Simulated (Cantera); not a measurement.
Input (Python, Cantera):

```python
import numpy as np
import cantera as ct

gas = ct.Solution("gri30.yaml")
gas.TPX = 1448, 130000, {'C2H4': 0.0021, 'O2': 0.0046, 'N2': 1}
inlet = ct.Reservoir(gas, clone=True)

reactor = ct.IdealGasConstPressureReactor(gas, energy="off", clone=False)
exhaust = ct.Reservoir(gas, clone=True)
tau = [8, 2.3, 0.64, 0.18, 0.052, 0.015, 0.0042, 0.0012, 0.00034][0]
for a, b in ((inlet, reactor), (reactor, exhaust)):
    ct.MassFlowController(a, b, mdot=lambda t: reactor.mass / tau)
net = ct.ReactorNet([reactor])
show = ['C2H4', 'O2', 'O', 'NO2', 'H2O', 'CH2']

rows = []
print(f"{'tau/s':>10s}{'T/K':>9s}" + "".join(f"{s:>11s}" for s in show))
for tau in [8, 2.3, 0.64, 0.18, 0.052, 0.015, 0.0042, 0.0012, 0.00034]:
    net.initial_time = 0.0
    net.advance(30 * tau)
    before = gas.X
    net.advance(40 * tau)
    drift = np.max(np.abs(gas.X - before) / (gas.X + 1e-9))
    rows.append([gas.T, *gas[show].X, drift])
    print(f"{tau:10.3e}{gas.T:9.1f}" + "".join(f"{x:11.3e}" for x in gas[show].X))
```

It prints:

```
     tau/s      T/K       C2H4         O2          O        NO2        H2O        CH2
 8.000e+00   1448.0  5.629e-06  3.633e-05  1.052e-08  4.802e-11  3.060e-03  6.738e-09
 2.300e+00   1448.0  8.840e-06  5.714e-05  3.626e-08  8.751e-11  3.080e-03  2.003e-08
 6.400e-01   1448.0  1.174e-05  8.051e-05  1.413e-07  1.270e-10  3.085e-03  5.875e-08
 1.800e-01   1448.0  1.101e-05  8.325e-05  6.732e-07  1.019e-10  3.055e-03  1.294e-07
 5.200e-02   1448.0  1.192e-05  9.657e-05  3.201e-06  1.042e-10  3.017e-03  1.860e-07
 1.500e-02   1448.0  2.071e-05  1.891e-04  1.096e-05  2.267e-10  2.994e-03  3.115e-07
 4.200e-03   1448.0  4.309e-05  4.482e-04  2.864e-05  4.716e-10  2.881e-03  5.988e-07
 1.200e-03   1448.0  1.247e-04  1.106e-03  3.928e-05  5.278e-10  2.431e-03  1.464e-06
 3.400e-04   1448.0  4.744e-04  2.438e-03  2.749e-05  3.322e-10  1.388e-03  3.120e-06
```

Model: GRI-Mech 3.0 (53 species, 325 reactions), integrated in Cantera. GRI-Mech 3.0 was tuned for natural gas; its chemistry of ethylene as a main component is partial and can be far from experiment.
